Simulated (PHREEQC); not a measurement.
Model water analysis in mmol/kgw, 25 °C, pH 7.98, pe 9.4:

```json
[
 {"constituent": "Na", "mmol/kgw": "356"},
 {"constituent": "K", "mmol/kgw": "8.18"},
 {"constituent": "Ca", "mmol/kgw": "6.67"},
 {"constituent": "Mg", "mmol/kgw": "65.2"},
 {"constituent": "Cl", "mmol/kgw": "428"},
 {"constituent": "S(6)", "mmol/kgw": "35.1"},
 {"constituent": "Alkalinity (meq/kgw)", "mmol/kgw": "0.0502"},
 {"constituent": "Ni", "mmol/kgw": "0.282"},
 {"constituent": "Ba", "mmol/kgw": "0.02"},
 {"constituent": "Cd", "mmol/kgw": "0.483"}
]
```

Cl is adjusted to close the charge balance.
Valence states are taken as typed.

Equilibrium calculation in PHREEQC: ion-association model, wateq4f.dat.

No solid was allowed to form.

Q: Predict the ionic strength, activity of water.

A: ionic strength 0.556 mol/kgw; activity of water 0.985.

Q: In which forms is Cd present?

A: CdCl+ 48 %, CdCl2 36 %, CdCl3- 9.7 %, Cd+2 4.5 %, CdOHCl 1.2 %, CdSO4 1.1 % of the Cd.

The solution is supersaturated, for example in Barite, Ni(OH)2, so a real one may precipitate; this is no full list.
